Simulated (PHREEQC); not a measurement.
Nickel, zinc or cadmium bath: speciation

Solution (45 °C): 27 mmol/kgw CdSO4, 21 mmol/kgw KCl and 110 mmol/kgw NiCl2. Closed to the air; pH follows from the charge balance.

All values are PHREEQC results (ion-association model, wateq4f.dat), not measurements.

Task: Give the saturation index SI = log(IAP/K) of Morenosite (NiSO4:7H2O), CdOHCl (CdOHCl), before anything precipitates. Which could form?

Result: Morenosite -1.99; CdOHCl -1.67. All of them are undersaturated. (pH 5.46.)

In wateq4f.dat the enthalpy of Ni(OH)2 has the wrong sign, so its saturation index can't be trusted away from 25 °C. Constants without temperature data keep their 25 °C values here.
